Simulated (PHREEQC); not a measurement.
PHREEQC input (ion-association model, phreeqc.dat):

```
SOLUTION 1
  temp 20
  units mol/kgw
  pH 7 charge
  F 0.353
  N(-3) 0.1185
  Si 0.058
  B 0.13
END
```

Output (species under 1e-12 mol/kgw left out):

```
Initial solution 1.

-----------------------------Solution composition------------------------------

	Elements           Molality       Moles

	B                 1.300e-01   1.300e-01
	F                 3.530e-01   3.530e-01
	N(-3)             1.185e-01   1.185e-01
	Si                5.800e-02   5.800e-02

----------------------------Description of solution----------------------------

                                       pH  =   3.667      Charge balance
                                       pe  =   4.000
    Specific Conductance (µS/cm,  20°C)  = 6490
                        Density (g/cm³)  =   1.00770
                               Volume (L)  =   1.01071
                        Activity of water  =   0.995
                 Ionic strength (mol/kgw)  =   1.646e-01
                       Mass of water (kg)  =   1.000e+00
                 Total alkalinity (eq/kg)  =  -2.345e-01
                       Temperature (°C)  =  20.00
                  Electrical balance (eq)  =   2.433e-10
 Percent error, 100*(Cat-|An|)/(Cat+|An|)  =   0.00
                               Iterations  =  13
                                  Total H  = 1.118759e+02
                                  Total O  = 5.589469e+01

----------------------------Distribution of species----------------------------

                                               Log       Log       Log    mole V
   Species          Molality    Activity  Molality  Activity     Gamma  cm³/mol

   H+              2.669e-04   2.152e-04    -3.574    -3.667    -0.093      0.00
   OH-             4.368e-11   3.164e-11   -10.360   -10.500    -0.140     -3.81
   H2O             5.551e+01   9.947e-01     1.744    -0.002     0.000     18.05
B             1.300e-01
   H3BO3           1.063e-01   1.104e-01    -0.973    -0.957     0.016     38.83
   BF4-            1.083e-02   8.194e-03    -1.966    -2.086    -0.121     (0)
   BF2(OH)2-       7.761e-03   5.874e-03    -2.110    -2.231    -0.121     (0)
   BF3OH-          4.965e-03   3.758e-03    -2.304    -2.425    -0.121     (0)
   BF(OH)3-        1.353e-04   1.024e-04    -3.869    -3.990    -0.121     (0)
   H2BO3-          3.555e-07   2.691e-07    -6.449    -6.570    -0.121     (0)
F             3.530e-01
   SiF6-2          4.584e-02   1.473e-02    -1.339    -1.832    -0.493     43.58
   BF4-            1.083e-02   8.194e-03    -1.966    -2.086    -0.121     (0)
   BF2(OH)2-       7.761e-03   5.874e-03    -2.110    -2.231    -0.121     (0)
   BF3OH-          4.965e-03   3.758e-03    -2.304    -2.425    -0.121     (0)
   F-              3.392e-03   2.457e-03    -2.470    -2.610    -0.140     -1.05
   HF              6.986e-04   7.256e-04    -3.156    -3.139     0.016     12.26
   BF(OH)3-        1.353e-04   1.024e-04    -3.869    -3.990    -0.121     (0)
   HF2-            8.668e-06   6.560e-06    -5.062    -5.183    -0.121     22.15
N(-3)         1.185e-01
   NH4+            1.185e-01   8.312e-02    -0.926    -1.080    -0.154     18.05
   NH3             1.479e-07   1.536e-07    -6.830    -6.813     0.016     24.19
Si            5.800e-02
   SiF6-2          4.584e-02   1.473e-02    -1.339    -1.832    -0.493     43.58
   H4SiO4          1.216e-02   1.263e-02    -1.915    -1.899     0.016     52.53
   H3SiO4-         9.843e-09   7.230e-09    -8.007    -8.141    -0.134     28.17

------------------------------Saturation indices-------------------------------

  Phase               SI** log IAP   log K(293 K,   1 atm)

  Chalcedony        1.72     -1.89   -3.61  SiO2
  H2(g)           -15.37    -18.46   -3.09  H2
  H2O(g)           -1.64     -0.00    1.63  H2O
  NH3(g)           -8.72     -6.81    1.90  NH3
  O2(g)           -54.25    -57.10   -2.85  O2
  Quartz            2.16     -1.89   -4.06  SiO2
  SiO2(a)           0.86     -1.89   -2.75  SiO2

**For a gas, SI = log10(fugacity). Fugacity = pressure * phi / 1 atm.
  For ideal gases, phi = 1.
```

No solid was allowed to form. The solution is supersaturated, for example in SiO2(a), Quartz (slow to form), so a real one may precipitate; this is no full list. SiF6-2 is the database's only silicon fluoride. Real BF4- forms and hydrolyses slowly; the run takes it at equilibrium. Rows of some solids may be left out of the saturation table. The pe isn't typed and stays at its default of 4, so the indices of metals, sulfur and redox gases mean little. The printed conductance leaves out ions that have no diffusion coefficient in the database.
